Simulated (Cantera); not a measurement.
Cantera with NASA thermochemical tables; ideal gases at 1 bar, condensed phases pure. Values are per mole of reaction as written; species without (g) are pure solids or liquids, kept so even where they would boil at 1 bar.

N2(g) + Li2O = N2O(g) + 2 Li, with ΔH° = 680.3 kJ and ΔS° = 48.7 J/K at 300 K.

Question: How far is the shortcut ΔG° ≈ ΔH°(300 K) − T·ΔS°(300 K) from the full temperature-dependent value at 1425, 1475, 1525, 1575, 1625, 1675, 1725, 1775, 1825, 1875 K?

Answer: 
```
T (K)  shortcut (kJ)  full (kJ)  difference (kJ)  difference in log10 K  condensed phases
-----  -------------  ---------  ---------------  ---------------------  ----------------
1425           610.9      594.8             16.1                  -0.59    Li2O(s), Li(l)
1475           608.4      591.7             16.7                  -0.59    Li2O(s), Li(l)
1525           606.0      588.7             17.3                  -0.59    Li2O(s), Li(l)
1575           603.6      585.7             17.9                  -0.59    Li2O(s), Li(l)
1625           601.1      582.6             18.5                  -0.59    Li2O(s), Li(l)
1675           598.7      579.7             19.0                  -0.59    Li2O(s), Li(l)
1725           596.2      576.7             19.5                  -0.59    Li2O(s), Li(l)
1775           593.8      573.8             20.1                  -0.59    Li2O(s), Li(l)
1825           591.4      570.8             20.5                  -0.59    Li2O(s), Li(l)
1875           588.9      568.9             20.0                  -0.56    Li2O(l), Li(l)
```
The shortcut ignores heat capacities and the phase changes listed.
